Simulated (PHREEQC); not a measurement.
Part of a PHREEQC output (ion-association model with all activity coefficients set to 1, wateq4f.dat) (species under 1e-09 mol/kgw left out):

```
Initial solution 1.

-----------------------------Solution composition------------------------------

	Elements           Molality       Moles

	F                 2.405e-01   2.405e-01
	N(-3)             4.900e-04   4.900e-04
	S(6)              2.200e-01   2.200e-01
	Si                6.800e-04   6.800e-04

----------------------------Description of solution----------------------------

                                       pH  =   0.637      Charge balance
                                       pe  =   4.000
                        Activity of water  =   0.989
                 Ionic strength (mol/kgw)  =   2.414e-01
                       Mass of water (kg)  =   1.000e+00
                 Total alkalinity (eq/kg)  =  -6.800e-01
                       Temperature (°C)  =  25.00
                  Electrical balance (eq)  =   2.300e-13
 Percent error, 100*(Cat-|An|)/(Cat+|An|)  =   0.00
                               Iterations  =  12
                                  Total H  = 1.116917e+02
                                  Total O  = 5.638622e+01

----------------------------Distribution of species----------------------------

                                               Log       Log       Log    mole V
   Species          Molality    Activity  Molality  Activity     Gamma  cm³/mol

   H+              2.309e-01   2.309e-01    -0.637    -0.637    -0.000      0.00
   H2O             5.551e+01   9.891e-01     1.744    -0.005     0.000     18.07
F             2.405e-01
   HF              1.373e-01   1.373e-01    -0.862    -0.862     0.000     (0)
   H2F2            4.914e-02   4.914e-02    -1.309    -1.309     0.000     (0)
   SiF6-2          6.800e-04   6.800e-04    -3.167    -3.167    -0.000     (0)
   F-              3.965e-04   3.965e-04    -3.402    -3.402    -0.000     (0)
   HF2-            2.089e-04   2.089e-04    -3.680    -3.680    -0.000     (0)
N(-3)         4.900e-04
   NH4+            4.372e-04   4.372e-04    -3.359    -3.359    -0.000     (0)
   NH4SO4-         5.282e-05   5.282e-05    -4.277    -4.277    -0.000     (0)
S(6)          2.200e-01
   HSO4-           2.106e-01   2.106e-01    -0.677    -0.677    -0.000     (0)
   SO4-2           9.379e-03   9.379e-03    -2.028    -2.028    -0.000     (0)
   NH4SO4-         5.282e-05   5.282e-05    -4.277    -4.277    -0.000     (0)
Si            6.800e-04
   SiF6-2          6.800e-04   6.800e-04    -3.167    -3.167    -0.000     (0)

------------------------------Saturation indices-------------------------------

  Phase               SI** log IAP   log K(298 K,   1 atm)

  Chalcedony       -6.85    -10.40   -3.55  SiO2
  Cristobalite     -6.81    -10.40   -3.59  SiO2
  H2(g)            -9.27    -12.42   -3.15  H2
  H2O(g)           -1.51     -0.00    1.51  H2O
  NH3(g)          -13.74    -11.97    1.77  NH3
  O2(g)           -64.65    -67.54   -2.89  O2
  Quartz           -6.42    -10.40   -3.98  SiO2
  Silicagel        -7.38    -10.40   -3.02  SiO2
  SiO2(a)          -7.69    -10.40   -2.71  SiO2

**For a gas, SI = log10(fugacity). Fugacity = pressure * phi / 1 atm.
  For ideal gases, phi = 1.
```

Q: What share of the F does its main species hold, and what mean charge does dissolved F carry?

A: HF holds 57 % of the F; over all its species the charge per F is -0.01.

Precipitation was switched off in this run. wateq4f.dat counts part of the HF as a dimer, H2F2, which phreeqc.dat doesn't know; its constant is uncertain. SiF6-2 is the database's only silicon fluoride. Rows of some solids may be left out of the saturation table. The pe isn't typed and stays at its default of 4, so the indices of metals, sulfur and redox gases mean little.
